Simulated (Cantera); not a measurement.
Mixture: 5.08 % C₂H₄, 12.7 % O₂, 82.2 % N₂, equivalence ratio 1.2, at 5.00 bar, adiabatic and at constant pressure. Ignition delay is the time to a rise of 400 K.

Model: GRI-Mech 3.0 (53 species, 325 reactions), integrated in Cantera. GRI-Mech 3.0 was tuned for natural gas; its chemistry of ethylene as a main component is partial and can be far from experiment.

### Question
Predict: delay at 1100 K; delay at 1200 K; delay at 1300 K; delay at 1400 K; delay at 1500 K; apparent activation energy between 1450 and 1550 K.

### Answer
- delay at 1100 K: 16.4 ms
- delay at 1200 K: 0.953 ms
- delay at 1300 K: 88.6 µs
- delay at 1400 K: 22.1 µs
- delay at 1500 K: 11.1 µs
- apparent activation energy between 1450 and 1550 K: 100 kJ/mol
